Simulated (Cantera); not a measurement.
Ignition delay

Mixture: C₂H₄ : O₂ : N₂ = 1 : 2.8 : 22 (molar parts), equivalence ratio 1.1, at 3000 Torr, adiabatic and at constant volume. Ignition delay is the time to a rise of 400 K.

Model: GRI-Mech 3.0 (53 species, 325 reactions), integrated in Cantera. GRI-Mech 3.0 was tuned for natural gas; its chemistry of ethylene as a main component is partial and can be far from experiment.

```tsv
T0 (K)	delay (ms)
1250	0.253
1325	0.0571
1400	0.0264
1475	0.0162
1550	0.0112
1625	0.00832
1700	0.00646
```

```yaml
apparent activation energy between 1550 and 1700 K: 80 kJ/mol
```
